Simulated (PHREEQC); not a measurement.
Synthetic water in mg/kgw, 25 °C, pH 3.86, pe 11.6: Na 164; K 0.2; Ca 228; Mg 72.5; Cl 62.5; S(6) as SO4 1140; Ba 2.75; Ni 24.8; Fe(3) 15.6.

Na is adjusted to close the charge balance.
Valence states are taken as typed.

The numbers come from PHREEQC with the ion-association model, wateq4f.dat.

No solid was allowed to form.

Problem. Order these Ni species by the share of Ni that they hold, largest first: NiCl+, Ni+2, NiSO4.

Solution. Ni+2 (70 %), NiSO4 (30 %), NiCl+ (0.15 %)

The pH is 3.86 and the ionic strength 0.0341 mol/kgw. Saturation is exceeded, for instance for Barite, Jarosite-K; the values hold only as long as no solid forms. Complexes and solids missing from the database can't appear.
